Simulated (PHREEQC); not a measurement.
Make-up at 25 °C: 3.5 mmol/kgw NaHCO3, 1.1 mmol/kgw K2HPO4 and 0.65 mmol/kgw KCl. Closed to the air; pH follows from the charge balance.

Computed with PHREEQC (ion-association model, phreeqc.dat).

Question: The ionic strength comes out as 0.00744 mol/kgw. What activity coefficients do HCO3-, HPO4-2, H2PO4-, KHPO4-, Cl- get?

Answer: HCO3- 0.92, HPO4-2 0.70, H2PO4- 0.92, KHPO4- 0.92, Cl- 0.91.

Precipitation was switched off in this run. Species that the database lacks are ignored.
